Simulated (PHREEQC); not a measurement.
Consider water at 20 °C with 0.00052 mol NaHCO3 and 0.029 mol MgSO4 per kg of water. Closed to the air; pH follows from the charge balance.

Model: ion-association model, wateq4f.dat, run in PHREEQC.

Question: Give the saturation index SI = log(IAP/K) of Brucite (Mg(OH)2), Magnesite (MgCO3), Epsomite (MgSO4:7H2O), before anything precipitates. Which could form?

Answer: Brucite -3.58; Magnesite -0.11; Epsomite -2.07. All of them are undersaturated. (pH 7.85.)

A positive SI says that a solid can form, not how fast.
